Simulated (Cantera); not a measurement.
Input (Python, Cantera) and output of one run.

```python
import numpy as np
import cantera as ct

gas_names = """
    B2O2 O3 B2O3 N F NO2 B3O3F3
""".split()
cond_names = """
    B2O3(L)
""".split()


# ... load() reads the species with a 1 bar reference pressure and builds the phases ...
species = {s.name: s for s in load("nasa_gas.yaml", gas_names) + load("nasa_condensed.yaml", cond_names)}
# Each term lists the table entries of one substance; the one whose range holds T is used.
reactions = {
    '3 B2O2(g) + O3(g) = 3 B2O3(g)':
        [(-3, ['B2O2']), (-1, ['O3']), (3, ['B2O3'])],
    '3 N(g) + 12 F(g) + 6 B2O3 = 3 NO2(g) + 4 B3O3F3(g)':
        [(-3, ['N']), (-12, ['F']), (-6, ['B2O3(L)']), (3, ['NO2']), (4, ['B3O3F3'])],
}


def pick(names, T):
    return next(species[n] for n in names if species[n].thermo.min_temp <= T <= species[n].thermo.max_temp)


results = []
for label, terms in reactions.items():
    print(label)
    print("     T/K   dH/kJ  dS/(J/K)   dG/kJ   log10 K")
    for T in [823, 848, 873, 898, 923, 948, 973, 998, 1023]:
        used = [(nu, pick(names, T)) for nu, names in terms]
        dH = sum(nu * s.thermo.h(T) for nu, s in used) / 1e6
        dS = sum(nu * s.thermo.s(T) for nu, s in used) / 1e3
        dG = dH - T * dS / 1e3
        logK = -dG * 1e6 / (ct.gas_constant * T * np.log(10))
        results.append((label, T, dH, dS, dG, logK, [s.name for _, s in used]))
        print(f"{T:8g} {dH:8.1f} {dS:8.1f} {dG:8.1f} {logK:8.2f}")
```

Output:

```
3 B2O2(g) + O3(g) = 3 B2O3(g)
     T/K   dH/kJ  dS/(J/K)   dG/kJ   log10 K
     823  -1284.8   -122.4  -1184.1    75.15
     848  -1284.9   -122.5  -1181.1    72.75
     873  -1285.0   -122.6  -1178.0    70.48
     898  -1285.1   -122.6  -1174.9    68.34
     923  -1285.1   -122.7  -1171.9    66.32
     948  -1285.2   -122.8  -1168.8    64.40
     973  -1285.2   -122.8  -1165.7    62.58
     998  -1285.3   -122.9  -1162.7    60.85
    1023  -1285.3   -122.9  -1159.6    59.21
3 N(g) + 12 F(g) + 6 B2O3 = 3 NO2(g) + 4 B3O3F3(g)
     T/K   dH/kJ  dS/(J/K)   dG/kJ   log10 K
     823  -4319.3   -943.3  -3542.9   224.86
     848  -4325.2   -950.4  -3519.2   216.77
     873  -4330.7   -956.9  -3495.4   209.14
     898  -4336.0   -962.8  -3471.4   201.92
     923  -4341.0   -968.3  -3447.2   195.08
     948  -4345.8   -973.4  -3423.0   188.60
     973  -4350.4   -978.2  -3398.6   182.45
     998  -4355.0   -982.9  -3374.1   176.59
    1023  -4359.6   -987.4  -3349.4   171.02
```

Cantera with NASA thermochemical tables; ideal gases at 1 bar, condensed phases pure. Condensed species are held in their standard states even where they would react or evaporate.
